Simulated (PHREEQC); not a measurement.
PHREEQC input (ion-association model, phreeqc.dat):

```
SOLUTION 1
  temp 25
  units mol/kgw
  pH 7 charge
  Li 0.0017
  Si 5.6e-06
  K 1.12e-05
END
```

Output (species under 1e-08 mol/kgw left out):

```
Initial solution 1.

-----------------------------Solution composition------------------------------

	Elements           Molality       Moles

	K                 1.120e-05   1.120e-05
	Li                1.700e-03   1.700e-03
	Si                5.600e-06   5.600e-06

----------------------------Description of solution----------------------------

                                       pH  =  11.207      Charge balance
                                       pe  =   4.000
    Specific Conductance (µS/cm,  25°C)  = 391
                        Density (g/cm³)  =   0.99709
                               Volume (L)  =   1.00296
                        Activity of water  =   1.000
                 Ionic strength (mol/kgw)  =   1.711e-03
                       Mass of water (kg)  =   1.000e+00
                 Total alkalinity (eq/kg)  =   1.711e-03
                       Temperature (°C)  =  25.00
                  Electrical balance (eq)  =  -6.505e-19
 Percent error, 100*(Cat-|An|)/(Cat+|An|)  =  -0.00
                               Iterations  =  10
                                  Total H  = 1.110142e+02
                                  Total O  = 5.550794e+01

----------------------------Distribution of species----------------------------

                                               Log       Log       Log    mole V
   Species          Molality    Activity  Molality  Activity     Gamma  cm³/mol

   OH-             1.706e-03   1.628e-03    -2.768    -2.788    -0.020     -4.10
   H2O             5.551e+01   9.999e-01     1.744    -0.000     0.000     18.07
K             1.120e-05
   K+              1.120e-05   1.069e-05    -4.951    -4.971    -0.020      9.02
Li            1.700e-03
   Li+             1.700e-03   1.625e-03    -2.770    -2.789    -0.020     -1.40
Si            5.600e-06
   H3SiO4-         5.319e-06   5.080e-06    -5.274    -5.294    -0.020     27.98
   H4SiO4          2.140e-07   2.141e-07    -6.670    -6.669     0.000     52.08
   H2SiO4-2        6.663e-08   5.560e-08    -7.176    -7.255    -0.079     (0)

------------------------------Saturation indices-------------------------------

  Phase               SI** log IAP   log K(298 K,   1 atm)

  Chalcedony       -3.12     -6.67   -3.55  SiO2
  H2(g)           -30.46    -33.56   -3.10  H2
  H2O(g)           -1.50     -0.00    1.50  H2O
  O2(g)           -22.36    -25.25   -2.89  O2
  Quartz           -2.69     -6.67   -3.98  SiO2
  SiO2(a)          -3.96     -6.67   -2.71  SiO2

**For a gas, SI = log10(fugacity). Fugacity = pressure * phi / 1 atm.
  For ideal gases, phi = 1.
```

Precipitation was switched off in this run. Rows of some solids may be left out of the saturation table. The pe isn't typed and stays at its default of 4, so the indices of metals, sulfur and redox gases mean little.
